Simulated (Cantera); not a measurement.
## Premixed flame

A freely propagating, adiabatic, planar premixed flame of 4.47 % C2H6, 20.1 % O2, 75.5 % N2, unburnt at 398 K and 3.40 bar; mixture-averaged transport, grid criteria slope 0.08 and curve 0.16, no radiation.

Model: GRI-Mech 3.0 (53 species, 325 reactions), integrated in Cantera. Burning velocities carry a grid error of a few per cent, more on coarse grids.

| z (mm) | T (K) | u (m/s) | x C2H6 | x O2 | x CH3 | x H | x CH2CO | x C2H |
|---|---|---|---|---|---|---|---|---|
| -0.479 | 398 | 0.348 | 0.0446 | 0.200 | <1e-8 | <1e-8 | 1.35e-8 | <1e-8 |
| -0.319 | 401 | 0.351 | 0.0446 | 0.200 | <1e-8 | <1e-8 | 2.44e-7 | <1e-8 |
| -0.240 | 415 | 0.363 | 0.0444 | 0.199 | <1e-8 | <1e-8 | 2.08e-6 | <1e-8 |
| -0.160 | 495 | 0.436 | 0.0429 | 0.192 | <1e-8 | <1e-8 | 2.44e-5 | <1e-8 |
| -0.0799 | 879 | 0.788 | 0.0306 | 0.156 | 6.84e-6 | 1.12e-6 | 0.000269 | <1e-8 |
| -0.0399 | 1258 | 1.14 | 0.0138 | 0.119 | 0.000345 | 6.52e-5 | 0.000679 | <1e-8 |
| 0 | 1636 | 1.50 | 0.000804 | 0.0788 | 0.000610 | 0.000846 | 0.000768 | 2.03e-7 |
| 0.0399 | 1800 | 1.64 | 1.08e-6 | 0.0589 | 2.86e-5 | 0.00158 | 9.98e-5 | 9.07e-8 |
| 0.0799 | 1874 | 1.70 | <1e-8 | 0.0521 | 1.02e-6 | 0.00150 | 4.82e-6 | <1e-8 |
| 0.160 | 1958 | 1.77 | <1e-8 | 0.0472 | <1e-8 | 0.000947 | 1.25e-8 | <1e-8 |
| 0.319 | 2028 | 1.82 | <1e-8 | 0.0442 | <1e-8 | 0.000360 | <1e-8 | <1e-8 |
| 0.639 | 2068 | 1.85 | <1e-8 | 0.0429 | <1e-8 | 9.85e-5 | <1e-8 | <1e-8 |
| 1.28 | 2084 | 1.87 | <1e-8 | 0.0425 | <1e-8 | 3.23e-5 | <1e-8 | <1e-8 |
x: mole fraction of selected species; z is measured from the peak of heat release.

| Quantity | Result |
|---|---|
| laminar burning velocity | 34.8 cm/s |
| thermal thickness | 0.160 mm |
| peak x(CH3) | 0.000840 |
| peak x(H) | 0.00160 |
| peak x(CH2CO) | 0.000904 |
| peak x(C2H) | 2.86e-7 |
